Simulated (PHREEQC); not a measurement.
Part of a PHREEQC output (ion-association model, phreeqc.dat) (species under 1e-09 mol/kgw left out):

```
Initial solution 1.

-----------------------------Solution composition------------------------------

	Elements           Molality       Moles

	F                 3.518e-01   3.518e-01
	N(-3)             1.403e-01   1.403e-01
	P                 3.300e-04   3.300e-04
	Si                1.300e-04   1.300e-04

----------------------------Description of solution----------------------------

                                       pH  =   2.782      Charge balance
                                       pe  =   4.000
    Specific Conductance (µS/cm,  25°C)  = 13003
                        Density (g/cm³)  =   1.00087
                               Volume (L)  =   1.00859
                        Activity of water  =   0.993
                 Ionic strength (mol/kgw)  =   1.424e-01
                       Mass of water (kg)  =   1.000e+00
                 Total alkalinity (eq/kg)  =  -2.118e-01
                       Temperature (°C)  =  25.00
                  Electrical balance (eq)  =   3.675e-17
 Percent error, 100*(Cat-|An|)/(Cat+|An|)  =   0.00
                               Iterations  =  13
                                  Total H  = 1.117855e+02
                                  Total O  = 5.550754e+01

----------------------------Distribution of species----------------------------

                                               Log       Log       Log    mole V
   Species          Molality    Activity  Molality  Activity     Gamma  cm³/mol

   H+              2.037e-03   1.652e-03    -2.691    -2.782    -0.091      0.00
   H2O             5.551e+01   9.925e-01     1.744    -0.003     0.000     18.07
F             3.518e-01
   HF              1.563e-01   1.615e-01    -0.806    -0.792     0.014     12.50
   F-              8.878e-02   6.517e-02    -1.052    -1.186    -0.134     -0.99
   HF2-            5.298e-02   4.038e-02    -1.276    -1.394    -0.118     22.39
   SiF6-2          1.300e-04   4.352e-05    -3.886    -4.361    -0.475     43.88
N(-3)         1.403e-01
   NH4+            1.403e-01   1.000e-01    -0.853    -1.000    -0.147     18.21
   NH3             3.338e-08   3.450e-08    -7.476    -7.462     0.014     24.42
P             3.300e-04
   H2PO4-          2.795e-04   2.143e-04    -3.554    -3.669    -0.115     33.69
   H3PO4           5.045e-05   5.214e-05    -4.297    -4.283     0.014     47.41
   HPO4-2          2.407e-08   8.056e-09    -7.619    -8.094    -0.475      8.01
Si            1.300e-04
   SiF6-2          1.300e-04   4.352e-05    -3.886    -4.361    -0.475     43.88

------------------------------Saturation indices-------------------------------

  Phase               SI** log IAP   log K(298 K,   1 atm)

  Chalcedony      -12.75    -16.30   -3.55  SiO2
  H2(g)           -13.61    -16.71   -3.10  H2
  H2O(g)           -1.51     -0.00    1.50  H2O
  NH3(g)           -9.26     -7.46    1.80  NH3
  O2(g)           -56.07    -58.96   -2.89  O2
  Quartz          -12.32    -16.30   -3.98  SiO2
  SiO2(a)         -13.59    -16.30   -2.71  SiO2

**For a gas, SI = log10(fugacity). Fugacity = pressure * phi / 1 atm.
  For ideal gases, phi = 1.
```

Problem. What share of the F does its main species hold, and what mean charge does dissolved F carry?

Solution. HF holds 44 % of the F; over all its species the charge per F is -0.40.

Precipitation was switched off in this run. Complexes and solids missing from the database can't appear. SiF6-2 is the database's only silicon fluoride. Rows of some solids may be left out of the saturation table. The pe isn't typed and stays at its default of 4, so the indices of metals, sulfur and redox gases mean little. The printed conductance leaves out ions that have no diffusion coefficient in the database.
